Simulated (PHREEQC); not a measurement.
PHREEQC input (ion-association model, wateq4f.dat):

```
SOLUTION_MASTER_SPECIES
  Tma  Tma+  0  Tma  74.145  # tetramethylammonium, taken as a free cation
SOLUTION_SPECIES
  Tma+ = Tma+
    -log_k 0
    -gamma 4.0 0
SOLUTION 1
  temp 40
  units mmol/kgw
  pH 7 charge
  F 2.2
  Tma 0.8
  Si 0.0046
  S(6) 2
END
```

Output (species under 1e-08 mol/kgw left out):

```
Initial solution 1.

-----------------------------Solution composition------------------------------

	Elements           Molality       Moles

	F                 2.200e-03   2.200e-03
	S(6)              2.000e-03   2.000e-03
	Si                4.600e-06   4.600e-06
	Tma               8.000e-04   8.000e-04

----------------------------Description of solution----------------------------

                                       pH  =   2.543      Charge balance
                                       pe  =   4.000
                        Activity of water  =   1.000
                 Ionic strength (mol/kgw)  =   5.407e-03
                       Mass of water (kg)  =   1.000e+00
                 Total alkalinity (eq/kg)  =  -5.400e-03
                       Temperature (°C)  =  40.00
                  Electrical balance (eq)  =   3.253e-19
 Percent error, 100*(Cat-|An|)/(Cat+|An|)  =   0.00
                               Iterations  =  11
                                  Total H  = 1.110179e+02
                                  Total O  = 5.551423e+01

----------------------------Distribution of species----------------------------

                                               Log       Log       Log    mole V
   Species          Molality    Activity  Molality  Activity     Gamma  cm³/mol

   H+              3.080e-03   2.864e-03    -2.511    -2.543    -0.032      0.00
   H2O             5.551e+01   9.999e-01     1.744    -0.000     0.000     18.16
F             2.200e-03
   HF              1.832e-03   1.835e-03    -2.737    -2.736     0.001     (0)
   F-              3.510e-04   3.235e-04    -3.455    -3.490    -0.036     (0)
   H2F2            5.024e-06   5.030e-06    -5.299    -5.298     0.001     (0)
   HF2-            2.703e-06   2.491e-06    -5.568    -5.604    -0.036     (0)
   SiF6-2          1.899e-07   1.384e-07    -6.721    -6.859    -0.137     (0)
S(6)          2.000e-03
   SO4-2           1.526e-03   1.112e-03    -2.816    -2.954    -0.138     (0)
   HSO4-           4.739e-04   4.374e-04    -3.324    -3.359    -0.035     (0)
Si            4.600e-06
   H4SiO4          4.410e-06   4.416e-06    -5.356    -5.355     0.001     (0)
   SiF6-2          1.899e-07   1.384e-07    -6.721    -6.859    -0.137     (0)
Tma           8.000e-04
   Tma+            8.000e-04   7.379e-04    -3.097    -3.132    -0.035     (0)

------------------------------Saturation indices-------------------------------

  Phase               SI** log IAP   log K(313 K,   1 atm)

  Chalcedony       -1.97     -5.35   -3.39  SiO2
  Cristobalite     -1.96     -5.35   -3.39  SiO2
  H2(g)           -13.09    -16.30   -3.21  H2
  H2O(g)           -1.14     -0.00    1.14  H2O
  O2(g)           -52.19    -55.18   -2.98  O2
  Quartz           -1.58     -5.35   -3.77  SiO2
  Silicagel        -2.49     -5.35   -2.86  SiO2
  SiO2(a)          -2.76     -5.35   -2.59  SiO2

**For a gas, SI = log10(fugacity). Fugacity = pressure * phi / 1 atm.
  For ideal gases, phi = 1.
```

Precipitation was switched off in this run. Complexes and solids missing from the database can't appear. (CH3)4N+ isn't in the database: it is added as a free cation with an ion size of 4 Å. At this temperature some constants are extrapolated from 25 °C, and those without enthalpy data are left unchanged. SiF6-2 is the database's only silicon fluoride. Rows of some solids may be left out of the saturation table. The pe isn't typed and stays at its default of 4, so the indices of metals, sulfur and redox gases mean little. Solids whose constants lack an enthalpy keep their 25 °C log K in the table.
